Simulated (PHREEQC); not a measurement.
## Copper plating or etch bath: speciation

Dissolve 0.2 mol/kgw CuCl2, 0.00092 mol/kgw H2SO4 and 3e-05 mol/kgw FeCl3 at 15 °C. Closed to the air; pH follows from the charge balance.

All values are PHREEQC results (ion-association model, wateq4f.dat), not measurements.

Give the saturation index SI = log(IAP/K) of Atacamite (Cu2(OH)3Cl), Hematite (Fe2O3), Chalcanthite (CuSO4:5H2O), Cu(OH)2 (Cu(OH)2), before anything precipitates. Which could form?

Atacamite -2.63; Hematite +7.74; Chalcanthite -2.84; Cu(OH)2 -4.70. Supersaturated: Hematite. (pH 2.85.)
